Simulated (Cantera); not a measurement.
Predominance diagram of Ti at 725 K against the partial pressures of N2 and Cl2 (log10, bar). Cantera with NASA thermochemical tables; ideal gases at 1 bar, condensed phases pure. Candidates: Ti(α), TiCl2(s), TiCl3(s), TiCl4(l), TiN(s). Only these pure phases compete in this equilibrium. The tables' values for TiCl2 are old estimates. TiN: taken at fixed stoichiometry. Not in the tables: Ti2N.

**Question.** Which phase is stable at these pairs, and which metal-bearing vapour leads over it? (0, -29); (-8.6, -19); (-13.7, -24); (-12, -49); (-9.4, -34); (-10.3, -34); (-16.3, -39)

**Answer.** 
| log p(N2) | log p(Cl2) | phase | chief vapour | log p (bar) |
|---|---|---|---|---|
| 0 | -29 | TiN(s) | TiCl3 | -26.5 |
| -8.6 | -19 | TiN(s) | TiCl4 | -4.4 |
| -13.7 | -24 | TiN(s) | TiCl4 | -11.8 |
| -12 | -49 | TiN(s) | Ti | -39.7 |
| -9.4 | -34 | TiN(s) | TiCl3 | -29.3 |
| -10.3 | -34 | TiN(s) | TiCl3 | -28.9 |
| -16.3 | -39 | TiN(s) | TiCl2 | -31.8 |
